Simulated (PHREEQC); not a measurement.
A made-up water analysis in mmol/kgw, 30 °C, pH 6.78, pe 0.8:

```tsv
constituent	mmol/kgw
Na	12
K	0.249
Ca	5.1
Mg	3.46
Cl	12.7
S(6)	3.4
Alkalinity (meq/kgw)	9.73
Ba	0.00612
Fe(2)	0.00865
Mn(2)	0.519
```

Na is adjusted to close the charge balance.
Valence states are taken as typed.

Model: ion-association model, phreeqc.dat, run in PHREEQC.

Precipitation was switched off in this run.

Q: Order these Fe species by the share of Fe that they hold, largest first: FeCO3, Fe+2, FeSO4, FeCl+, FeHCO3+.

A: Fe+2 (61 %), FeHCO3+ (29 %), FeSO4 (7.2 %), FeCO3 (1.8 %), FeCl+ (0.55 %)

The pH is 6.78 and the ionic strength 0.0364 mol/kgw. Saturation is exceeded, for instance for Rhodochrosite, Barite; the values hold only as long as no solid forms. Species that the database lacks are ignored.
